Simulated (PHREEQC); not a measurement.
0.14 g of hydrous ferric oxide (600 m²/g; 0.2 weak and 0.005 strong sites per Fe, Dzombak-Morel constants, diffuse double layer) in 1 kg of water with 0.3 mol/kgw of an inert sodium salt and 0.29 mmol/kgw CdCl2, at 25 °C; the pH is set by adding NaOH or the inert anion's acid. O2 is buffered at 0.21 atm. No CO2 enters from the air. No solid was allowed to form.

Base run: PHREEQC, ion-association model, wateq4f.dat. Each further column changes one thing. The table gives surface charge σ (C/m²).

```csv
pH,base,background salt from 0.3 to 0.03 mol/kgw,oxide from 0.14 to 0.7 g/kgw,7.2e-05 mol/kgw NiCl2 added
3,0.368,0.350,0.368,0.368
3.5,0.363,(withheld),0.363,0.363
4,0.349,(withheld),0.349,0.349
5,0.269,0.159,0.269,0.269
5.5,0.211,(withheld),0.211,0.212
6,0.156,0.077,0.156,0.157
6.5,0.110,(withheld),0.110,0.111
7,0.078,(withheld),0.075,0.082
8,0.062,(withheld),0.026,0.073
8.5,0.060,0.026,0.000,0.071
9,0.057,0.025,(withheld),0.070
```

Fill in the missing entries.


- 3.5, background salt from 0.3 to 0.03 mol/kgw: 0.320
- 4, background salt from 0.3 to 0.03 mol/kgw: 0.272
- 5.5, background salt from 0.3 to 0.03 mol/kgw: 0.113
- 6.5, background salt from 0.3 to 0.03 mol/kgw: 0.051
- 7, background salt from 0.3 to 0.03 mol/kgw: 0.035
- 8, background salt from 0.3 to 0.03 mol/kgw: 0.027
- 9, oxide from 0.14 to 0.7 g/kgw: -0.027

The oxide is taken as insoluble; below pH 4 it would dissolve. In at least one series the solution becomes supersaturated in solids that the run did not let form, among them Cd(OH)2.
